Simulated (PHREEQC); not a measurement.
# Metal-bearing waste water (model solution)

Consider water at 15 °C with 0.0041 mol Pb(NO3)2, 0.25 mol NiCl2 and 0.00024 mol HCl per kg of water. Closed to the air; pH follows from the charge balance.

All values are PHREEQC results (ion-association model, wateq4f.dat), not measurements.

No solid was allowed to form.

Question: Estimate the pH.

Answer: pH 3.74.

Question: In which forms is Cl present?

Answer: Cl- 79 %, NiCl2 11 %, NiCl+ 9.2 % of the Cl.

Saturation is exceeded, for instance for Cotunnite; the values hold only as long as no solid forms. Complexes and solids missing from the database can't appear.
